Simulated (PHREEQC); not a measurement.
Part of a PHREEQC output (ion-association model, wateq4f.dat) (species under 1e-09 mol/kgw left out):

```
Initial solution 1.

-----------------------------Solution composition------------------------------

	Elements           Molality       Moles

	Ca                1.412e-03   1.412e-03
	Cl                2.544e-03   2.544e-03
	K                 7.544e-04   7.544e-04
	Mg                1.654e-03   1.654e-03
	Na                1.005e-03   1.005e-03
	P                 5.001e-05   5.001e-05
	S(6)              4.174e-03   4.174e-03

----------------------------Description of solution----------------------------

                                       pH  =   2.830
                                       pe  =   9.200
                        Activity of water  =   1.000
                 Ionic strength (mol/kgw)  =   1.176e-02
                       Mass of water (kg)  =   1.000e+00
                 Total alkalinity (eq/kg)  =  -2.832e-03
                       Temperature (°C)  =  92.00
                  Electrical balance (eq)  =  -2.201e-04
 Percent error, 100*(Cat-|An|)/(Cat+|An|)  =  -1.43
                               Iterations  =  11
                                  Total H  = 1.110154e+02
                                  Total O  = 5.552311e+01

----------------------------Distribution of species----------------------------

                                               Log       Log       Log    mole V
   Species          Molality    Activity  Molality  Activity     Gamma  cm³/mol

   H+              1.651e-03   1.479e-03    -2.782    -2.830    -0.048      0.00
   H2O             5.551e+01   9.998e-01     1.744    -0.000     0.000     18.69
Ca            1.412e-03
   Ca+2            1.122e-03   6.866e-04    -2.950    -3.163    -0.213     (0)
   CaSO4           2.785e-04   2.793e-04    -3.555    -3.554     0.001     (0)
   CaHSO4+         9.581e-06   8.433e-06    -5.019    -5.074    -0.055     (0)
   CaH2PO4+        1.708e-06   1.511e-06    -5.768    -5.821    -0.053     (0)
   CaHPO4          1.785e-09   1.790e-09    -8.748    -8.747     0.001     (0)
Cl            2.544e-03
   Cl-             2.544e-03   2.235e-03    -2.594    -2.651    -0.056     (0)
K             7.544e-04
   K+              7.381e-04   6.483e-04    -3.132    -3.188    -0.056     (0)
   KSO4-           1.636e-05   1.447e-05    -4.786    -4.840    -0.053     (0)
Mg            1.654e-03
   Mg+2            9.592e-04   5.918e-04    -3.018    -3.228    -0.210     (0)
   MgSO4           6.924e-04   6.943e-04    -3.160    -3.158     0.001     (0)
   MgH2PO4+        1.874e-06   1.658e-06    -5.727    -5.780    -0.053     (0)
   MgHPO4          2.081e-09   2.086e-09    -8.682    -8.681     0.001     (0)
Na            1.005e-03
   Na+             9.962e-04   8.783e-04    -3.002    -3.056    -0.055     (0)
   NaSO4-          8.607e-06   7.616e-06    -5.065    -5.118    -0.053     (0)
P             5.001e-05
   H2PO4-          3.391e-05   3.001e-05    -4.470    -4.523    -0.053     (0)
   H3PO4           1.251e-05   1.254e-05    -4.903    -4.902     0.001     (0)
   MgH2PO4+        1.874e-06   1.658e-06    -5.727    -5.780    -0.053     (0)
   CaH2PO4+        1.708e-06   1.511e-06    -5.768    -5.821    -0.053     (0)
   HPO4-2          2.810e-09   1.711e-09    -8.551    -8.767    -0.215     (0)
   MgHPO4          2.081e-09   2.086e-09    -8.682    -8.681     0.001     (0)
   CaHPO4          1.785e-09   1.790e-09    -8.748    -8.747     0.001     (0)
S(6)          4.174e-03
   SO4-2           2.010e-03   1.223e-03    -2.697    -2.913    -0.216     (0)
   HSO4-           1.159e-03   1.022e-03    -2.936    -2.991    -0.055     (0)
   MgSO4           6.924e-04   6.943e-04    -3.160    -3.158     0.001     (0)
   CaSO4           2.785e-04   2.793e-04    -3.555    -3.554     0.001     (0)
   KSO4-           1.636e-05   1.447e-05    -4.786    -4.840    -0.053     (0)
   CaHSO4+         9.581e-06   8.433e-06    -5.019    -5.074    -0.055     (0)
   NaSO4-          8.607e-06   7.616e-06    -5.065    -5.118    -0.053     (0)

------------------------------Saturation indices-------------------------------

  Phase               SI** log IAP   log K(365 K,   1 atm)

  Brucite         -10.76      2.43   13.20  Mg(OH)2
  Epsomite         -4.38     -6.14   -1.76  MgSO4:7H2O
  Gypsum           -1.27     -6.08   -4.80  CaSO4:2H2O
  H2(g)           -24.06    -27.45   -3.39  H2
  H2O(g)           -0.09     -0.00    0.09  H2O
  Halite           -7.41     -5.71    1.71  NaCl
  Hydroxyapatite  -22.51    -30.80   -8.28  Ca5(PO4)3OH
  Mirabilite      -10.47     -9.03    1.44  Na2SO4:10H2O
  O2(g)           -16.72    -19.83   -3.11  O2
  Portlandite     -16.13      2.50   18.63  Ca(OH)2
  Thenardite       -8.77     -9.03   -0.26  Na2SO4

**For a gas, SI = log10(fugacity). Fugacity = pressure * phi / 1 atm.
  For ideal gases, phi = 1.
```

Task: What share of the P does its main species hold, and what mean charge does dissolved P carry?

Result: H2PO4- holds 68 % of the P; over all its species the charge per P is -0.61.

This is a speciation only: nothing precipitates in the calculation. H3PO4, which wateq4f.dat lacks, is added to it with the constant of phreeqc.dat. At this temperature some constants are extrapolated from 25 °C, and those without enthalpy data are left unchanged. Rows of some solids may be left out of the saturation table. Solids whose constants lack an enthalpy keep their 25 °C log K in the table.
